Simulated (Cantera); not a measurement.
An adiabatic, constant-volume homogeneous reactor starts with CH4 : O2 : N2 = 1 : 0.952 : 3.24 (molar parts), equivalence ratio 2.1, at 1600 K and 0.650 bar.

Computed with Cantera and GRI-Mech 3.0 (53 species, 325 reactions).

x: mole fraction; the columns are a selection and need not sum to one.

```json
[
 {"t (s)": "6.00e-6", "T (K)": "1600", "P (bar)": "0.650", "x CH4": "0.193", "x O2": "0.183", "x H2O2": "4.46e-8", "x H2O": "8.09e-7", "x CH2O": "1.00e-7"},
 {"t (s)": "1.66e-5", "T (K)": "1600", "P (bar)": "0.650", "x CH4": "0.193", "x O2": "0.183", "x H2O2": "1.71e-7", "x H2O": "3.64e-6", "x CH2O": "8.85e-7"},
 {"t (s)": "4.58e-5", "T (K)": "1600", "P (bar)": "0.650", "x CH4": "0.193", "x O2": "0.183", "x H2O2": "…", "x H2O": "…", "x CH2O": "…"},
 {"t (s)": "0.000126", "T (K)": "1600", "P (bar)": "0.650", "x CH4": "0.192", "x O2": "0.183", "x H2O2": "5.92e-7", "x H2O": "0.000162", "x CH2O": "9.26e-5"},
 {"t (s)": "0.000349", "T (K)": "1606", "P (bar)": "0.653", "x CH4": "0.190", "x O2": "0.182", "x H2O2": "…", "x H2O": "…", "x CH2O": "…"},
 {"t (s)": "0.000964", "T (K)": "2784", "P (bar)": "1.38", "x CH4": "1.96e-11", "x O2": "0.000115", "x H2O2": "1.84e-8", "x H2O": "0.122", "x CH2O": "1.50e-8"},
 {"t (s)": "0.00266", "T (K)": "2770", "P (bar)": "1.38", "x CH4": "1.49e-11", "x O2": "0.000130", "x H2O2": "1.94e-8", "x H2O": "0.122", "x CH2O": "1.41e-8"},
 {"t (s)": "0.00735", "T (K)": "2770", "P (bar)": "1.38", "x CH4": "1.49e-11", "x O2": "0.000130", "x H2O2": "1.93e-8", "x H2O": "0.122", "x CH2O": "1.41e-8"},
 {"t (s)": "0.0203", "T (K)": "2770", "P (bar)": "1.38", "x CH4": "1.49e-11", "x O2": "0.000130", "x H2O2": "1.93e-8", "x H2O": "0.122", "x CH2O": "1.41e-8"},
 {"t (s)": "0.0560", "T (K)": "2770", "P (bar)": "1.38", "x CH4": "1.49e-11", "x O2": "0.000130", "x H2O2": "1.93e-8", "x H2O": "0.122", "x CH2O": "1.41e-8"},
 {"t (s)": "0.155", "T (K)": "2770", "P (bar)": "1.38", "x CH4": "1.49e-11", "x O2": "0.000130", "x H2O2": "1.93e-8", "x H2O": "0.122", "x CH2O": "1.41e-8"},
 {"t (s)": "0.427", "T (K)": "2770", "P (bar)": "1.38", "x CH4": "1.49e-11", "x O2": "0.000130", "x H2O2": "1.93e-8", "x H2O": "0.122", "x CH2O": "1.41e-8"},
 {"t (s)": "1.18", "T (K)": "2770", "P (bar)": "1.38", "x CH4": "1.49e-11", "x O2": "0.000130", "x H2O2": "1.93e-8", "x H2O": "0.122", "x CH2O": "1.41e-8"},
 {"t (s)": "3.26", "T (K)": "2770", "P (bar)": "1.38", "x CH4": "1.49e-11", "x O2": "0.000130", "x H2O2": "1.93e-8", "x H2O": "0.122", "x CH2O": "1.41e-8"},
 {"t (s)": "9.00", "T (K)": "2770", "P (bar)": "1.38", "x CH4": "1.49e-11", "x O2": "0.000130", "x H2O2": "1.93e-8", "x H2O": "0.122", "x CH2O": "1.41e-8"}
]
```

Task: Some entries are withheld; supply them.

Result: 
- 4.58e-5, x H2O2: 4.25e-7
- 4.58e-5, x H2O: 2.17e-5
- 4.58e-5, x CH2O: 8.69e-6
- 0.000349, x H2O2: 1.61e-6
- 0.000349, x H2O: 0.00168
- 0.000349, x CH2O: 0.000904
